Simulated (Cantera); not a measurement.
A Cantera script and what it prints.

```python
import numpy as np
import cantera as ct

gas_names = [...]  # 123 gases of nasa_gas.yaml made of C, H, O, Si
cond_names = """
    C(gr) C6H6(L) C7H8(L) C8H18(L),n-octa H2O(s) H2O(L) Si(cr) Si(L) SiC(b) SiO2(Lqz) SiO2(hqz) SiO2(L)
""".split()


# ... load() reads the species with a 1 bar reference pressure and builds the phases ...
atoms = {
    'Si2H6': {'Si': 2, 'H': 6},
    'CO2': {'C': 1, 'O': 2},
}
top_T = {'C(gr)': 4500, 'SiC(b)': 3050}  # K; cautious upper limits of use, not melting points


# ... equilibrate(T, P, feed) seeds the gas with the atoms and calls Mixture.equilibrate('TP', solver="vcs", rtol=1e-11, max_steps=5000) ...
results = []
P = 38  # Pa
for T in [973, 1023, 1073, 1123, 1173, 1223, 1273, 1323, 1373, 1423]:
    for m in [0.38, 0.49, 0.64, 0.83, 1.1, 1.4, 1.8, 2.4, 3.1, 4.1, 5.3, 6.9, 9]:
        feed = {'Si2H6': 1, 'CO2': m}  # mol
        mix = equilibrate(T, P, feed)
        results.append((T, P, feed, dict(zip(mix.species_names, mix.species_moles))))

for T, P, feed, n in results:
    print(f"{T:7g} {feed['CO2']:10.4g}  " + (" + ".join(c for c in cond_names if n.get(c, 0) > 1e-12) or "gas only"))
```

It prints:

```
    973       0.38  Si(cr) + SiC(b) + SiO2(hqz)
    973       0.49  Si(cr) + SiC(b) + SiO2(hqz)
    973       0.64  Si(cr) + SiC(b) + SiO2(hqz)
    973       0.83  Si(cr) + SiC(b) + SiO2(hqz)
    973        1.1  C(gr) + SiC(b) + SiO2(hqz)
    973        1.4  C(gr) + SiC(b) + SiO2(hqz)
    973        1.8  C(gr) + SiC(b) + SiO2(hqz)
    973        2.4  C(gr) + SiO2(hqz)
    973        3.1  C(gr) + SiO2(hqz)
    973        4.1  SiO2(hqz)
    973        5.3  SiO2(hqz)
    973        6.9  SiO2(hqz)
    973          9  SiO2(hqz)
   1023       0.38  Si(cr) + SiC(b) + SiO2(hqz)
   1023       0.49  Si(cr) + SiC(b) + SiO2(hqz)
   1023       0.64  Si(cr) + SiC(b) + SiO2(hqz)
   1023       0.83  Si(cr) + SiC(b) + SiO2(hqz)
   1023        1.1  C(gr) + SiC(b) + SiO2(hqz)
   1023        1.4  C(gr) + SiC(b) + SiO2(hqz)
   1023        1.8  C(gr) + SiC(b) + SiO2(hqz)
   1023        2.4  C(gr) + SiO2(hqz)
   1023        3.1  C(gr) + SiO2(hqz)
   1023        4.1  SiO2(hqz)
   1023        5.3  SiO2(hqz)
   1023        6.9  SiO2(hqz)
   1023          9  SiO2(hqz)
   1073       0.38  Si(cr) + SiC(b) + SiO2(hqz)
   1073       0.49  Si(cr) + SiC(b) + SiO2(hqz)
   1073       0.64  Si(cr) + SiC(b) + SiO2(hqz)
   1073       0.83  Si(cr) + SiC(b) + SiO2(hqz)
   1073        1.1  C(gr) + SiC(b) + SiO2(hqz)
   1073        1.4  C(gr) + SiC(b) + SiO2(hqz)
   1073        1.8  C(gr) + SiC(b) + SiO2(hqz)
   1073        2.4  C(gr) + SiO2(hqz)
   1073        3.1  C(gr) + SiO2(hqz)
   1073        4.1  SiO2(hqz)
   1073        5.3  SiO2(hqz)
   1073        6.9  SiO2(hqz)
   1073          9  SiO2(hqz)
   1123       0.38  Si(cr) + SiC(b) + SiO2(hqz)
   1123       0.49  Si(cr) + SiC(b) + SiO2(hqz)
   1123       0.64  Si(cr) + SiC(b) + SiO2(hqz)
   1123       0.83  Si(cr) + SiC(b) + SiO2(hqz)
   1123        1.1  C(gr) + SiC(b) + SiO2(hqz)
   1123        1.4  C(gr) + SiC(b) + SiO2(hqz)
   1123        1.8  C(gr) + SiC(b) + SiO2(hqz)
   1123        2.4  C(gr) + SiO2(hqz)
   1123        3.1  C(gr) + SiO2(hqz)
   1123        4.1  SiO2(hqz)
   1123        5.3  SiO2(hqz)
   1123        6.9  SiO2(hqz)
   1123          9  SiO2(hqz)
   1173       0.38  Si(cr) + SiC(b) + SiO2(hqz)
   1173       0.49  Si(cr) + SiC(b) + SiO2(hqz)
   1173       0.64  Si(cr) + SiC(b) + SiO2(hqz)
   1173       0.83  Si(cr) + SiC(b) + SiO2(hqz)
   1173        1.1  SiC(b) + SiO2(hqz)
   1173        1.4  C(gr) + SiC(b) + SiO2(hqz)
   1173        1.8  C(gr) + SiC(b) + SiO2(hqz)
   1173        2.4  C(gr) + SiO2(hqz)
   1173        3.1  C(gr) + SiO2(hqz)
   1173        4.1  SiO2(hqz)
   1173        5.3  SiO2(hqz)
   1173        6.9  SiO2(hqz)
   1173          9  SiO2(hqz)
   1223       0.38  Si(cr) + SiC(b) + SiO2(hqz)
   1223       0.49  Si(cr) + SiC(b) + SiO2(hqz)
   1223       0.64  Si(cr) + SiC(b) + SiO2(hqz)
   1223       0.83  Si(cr) + SiC(b) + SiO2(hqz)
   1223        1.1  SiC(b) + SiO2(hqz)
   1223        1.4  SiC(b) + SiO2(hqz)
   1223        1.8  C(gr) + SiC(b) + SiO2(hqz)
   1223        2.4  C(gr) + SiC(b) + SiO2(hqz)
   1223        3.1  C(gr) + SiO2(hqz)
   1223        4.1  SiO2(hqz)
   1223        5.3  SiO2(hqz)
   1223        6.9  SiO2(hqz)
   1223          9  SiO2(hqz)
   1273       0.38  Si(cr) + SiC(b) + SiO2(hqz)
   1273       0.49  Si(cr) + SiC(b) + SiO2(hqz)
   1273       0.64  Si(cr) + SiC(b) + SiO2(hqz)
   1273       0.83  Si(cr) + SiC(b) + SiO2(hqz)
   1273        1.1  SiC(b) + SiO2(hqz)
   1273        1.4  SiC(b) + SiO2(hqz)
   1273        1.8  SiC(b) + SiO2(hqz)
   1273        2.4  SiC(b) + SiO2(hqz)
   1273        3.1  SiC(b) + SiO2(hqz)
   1273        4.1  SiO2(hqz)
   1273        5.3  SiO2(hqz)
   1273        6.9  SiO2(hqz)
   1273          9  SiO2(hqz)
   1323       0.38  Si(cr) + SiC(b) + SiO2(hqz)
   1323       0.49  Si(cr) + SiC(b) + SiO2(hqz)
   1323       0.64  Si(cr) + SiC(b) + SiO2(hqz)
   1323       0.83  Si(cr) + SiC(b) + SiO2(hqz)
   1323        1.1  SiC(b) + SiO2(hqz)
   1323        1.4  SiC(b) + SiO2(hqz)
   1323        1.8  SiC(b) + SiO2(hqz)
   1323        2.4  SiC(b) + SiO2(hqz)
   1323        3.1  SiC(b) + SiO2(hqz)
   1323        4.1  SiO2(hqz)
   1323        5.3  SiO2(hqz)
   1323        6.9  SiO2(hqz)
   1323          9  SiO2(hqz)
   1373       0.38  Si(cr) + SiC(b) + SiO2(hqz)
   1373       0.49  Si(cr) + SiC(b) + SiO2(hqz)
   1373       0.64  Si(cr) + SiC(b) + SiO2(hqz)
   1373       0.83  Si(cr) + SiC(b) + SiO2(hqz)
   1373        1.1  SiC(b) + SiO2(hqz)
   1373        1.4  SiC(b) + SiO2(hqz)
   1373        1.8  SiC(b) + SiO2(hqz)
   1373        2.4  SiC(b) + SiO2(hqz)
   1373        3.1  SiC(b) + SiO2(hqz)
   1373        4.1  SiO2(hqz)
   1373        5.3  SiO2(hqz)
   1373        6.9  SiO2(hqz)
   1373          9  SiO2(hqz)
   1423       0.38  Si(cr) + SiC(b)
   1423       0.49  Si(cr) + SiC(b)
   1423       0.64  Si(cr) + SiC(b)
   1423       0.83  SiC(b) + SiO2(hqz)
   1423        1.1  SiC(b) + SiO2(hqz)
   1423        1.4  SiC(b) + SiO2(hqz)
   1423        1.8  SiC(b) + SiO2(hqz)
   1423        2.4  SiC(b) + SiO2(hqz)
   1423        3.1  SiC(b) + SiO2(hqz)
   1423        4.1  SiO2(hqz)
   1423        5.3  SiO2(hqz)
   1423        6.9  SiO2(hqz)
   1423          9  SiO2(hqz)
```

These are equilibrium values from Cantera (NASA tables, ideal gas, pure condensed phases), not measurements of a reactor. The feed counts by its element totals alone. Mutual solubility and eutectic melting of coexisting phases are not modelled. The tables hold silica as quartz up to 1696 K and as liquid above; real silica turns to tridymite and cristobalite and melts near 1996 K.
